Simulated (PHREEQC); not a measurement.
PHREEQC input (ion-association model, wateq4f.dat):

```
SOLUTION 1
  temp 25
  units mol/kgw
  pH 7 charge
  F 0.885
  K 0.005
  C(4) 1 CO2(g) -2
END
```

Output (species under 1e-12 mol/kgw left out):

```
Initial solution 1.

-----------------------------Solution composition------------------------------

	Elements           Molality       Moles

	C(4)              3.383e-04   3.383e-04  Equilibrium with CO2(g)
	F                 8.850e-01   8.850e-01
	K                 5.000e-03   5.000e-03

----------------------------Description of solution----------------------------

                                       pH  =   1.699      Charge balance
                                       pe  =   4.000
                        Activity of water  =   0.989
                 Ionic strength (mol/kgw)  =   2.781e-02
                       Mass of water (kg)  =   1.000e+00
                 Total alkalinity (eq/kg)  =  -8.800e-01
                       Total CO2 (mol/kg)  =   3.383e-04
                       Temperature (°C)  =  25.00
                  Electrical balance (eq)  =  -1.140e-10
 Percent error, 100*(Cat-|An|)/(Cat+|An|)  =  -0.00
                               Iterations  =  13
                                  Total H  = 1.118924e+02
                                  Total O  = 5.550689e+01

----------------------------Distribution of species----------------------------

                                               Log       Log       Log    mole V
   Species          Molality    Activity  Molality  Activity     Gamma  cm³/mol

   H+              2.281e-02   2.000e-02    -1.642    -1.699    -0.057      0.00
   H2O             5.551e+01   9.892e-01     1.744    -0.005     0.000     18.07
C(4)          3.383e-04
   CO2             3.383e-04   3.405e-04    -3.471    -3.468     0.003     (0)
   HCO3-           8.710e-09   7.488e-09    -8.060    -8.126    -0.066     (0)
F             8.850e-01
   HF              3.165e-01   3.185e-01    -0.500    -0.497     0.003     (0)
   H2F2            2.627e-01   2.644e-01    -0.581    -0.578     0.003     (0)
   HF2-            1.529e-02   1.298e-02    -1.815    -1.887    -0.071     (0)
   F-              1.251e-02   1.062e-02    -1.903    -1.974    -0.071     (0)
K             5.000e-03
   K+              5.000e-03   4.246e-03    -2.301    -2.372    -0.071     (0)

------------------------------Saturation indices-------------------------------

  Phase               SI** log IAP   log K(298 K,   1 atm)

  CO2(g)           -2.00     -3.47   -1.47  CO2
  H2(g)           -11.40    -14.55   -3.15  H2
  H2O(g)           -1.51     -0.00    1.51  H2O
  O2(g)           -60.40    -63.29   -2.89  O2

**For a gas, SI = log10(fugacity). Fugacity = pressure * phi / 1 atm.
  For ideal gases, phi = 1.
```

No solid was allowed to form. wateq4f.dat counts part of the HF as a dimer, H2F2, which phreeqc.dat doesn't know; its constant is uncertain. Rows of some solids may be left out of the saturation table. The pe isn't typed and stays at its default of 4, so the indices of metals, sulfur and redox gases mean little.
